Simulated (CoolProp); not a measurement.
The fluid at 424.2 K and 0.0103 MPa is compressed adiabatically to 0.0269 MPa with isentropic efficiency 0.6. The same conditions are run with several fluids, on thermodynamics alone (safety and materials aside).

Computed with CoolProp (reference Helmholtz-energy equation of state of each fluid (n-dodecane: Lemmon 2004; propylene glycol: Eisenbach 2021; n-octane: Beckmüller 2019; isohexane: Lemmon 2006)).

```csv
fluid,work (kJ/kg),final temperature (K),final phase,final density (kg/m³)
n-dodecane,32.6,440.6,"two-phase, vapour fraction 0.991",1.30
propylene glycol,…,457.2,gas,0.541
n-octane,…,446.6,gas,…
isohexane,…,453.3,gas,…
```

**Question.** Some entries are withheld; supply them.

**Answer.** 
- propylene glycol, work (kJ/kg): 75.6
- n-octane, work (kJ/kg): 49.9
- n-octane, final density (kg/m³): 0.835
- isohexane, work (kJ/kg): 66.6
- isohexane, final density (kg/m³): 0.618
